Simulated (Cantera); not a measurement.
Cantera with NASA thermochemical tables; ideal gases at 1 bar, condensed phases pure. Values are per mole of reaction as written; species without (g) are pure solids or liquids, kept so even where they would boil at 1 bar.

**Question.** Between 300 and 2175 K, where is each reaction favourable under standard conditions?
- SrF2 + 2 H(g) ⇌ Sr + 2 HF(g)

**Answer.** 
- SrF2 + 2 H(g) ⇌ Sr + 2 HF(g): ΔG° is 209 kJ at 300 K and 122 kJ at 2175 K; it stays positive (K < 1). ΔH° is 133 kJ and ΔS° 5 J/K at 2175 K.
